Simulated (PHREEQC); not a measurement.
0.019 mol of Quartz (SiO2) reacts with 1 kg of water at 25 °C by the database's rate law, with 0.48 m² per mol, salt factor 1. Oxygen is held at 0.21 atm. CO2 from the air is kept out. Nothing may precipitate in this run.

Base run: PHREEQC, ion-association model, phreeqc.dat. Each further column changes one thing. The table gives dissolved Si (mol/kgw).

| time (s) | base | surface area ten times larger | temperature from 25 to 40 °C |
|---|---|---|---|
| 10000 | 1.85e-12 | 1.85e-11 | 1.05e-11 |
| 25100 | 4.65e-12 | 4.65e-11 | 2.65e-11 |
| 63100 | 1.17e-11 | 1.17e-10 | 6.65e-11 |
| 158000 | 2.93e-11 | 2.93e-10 | 1.67e-10 |
| 631000 | 1.17e-10 | 1.17e-9 | 6.65e-10 |
| 1580000 | 2.93e-10 | 2.93e-9 | 1.67e-9 |
| 3980000 | 7.38e-10 | 7.38e-9 | 4.20e-9 |
| 1.00e7 | 1.85e-9 | 1.85e-8 | 1.05e-8 |

 Away from 25 °C the constants follow the database's enthalpies or fits; those with neither stay at their 25 °C values.
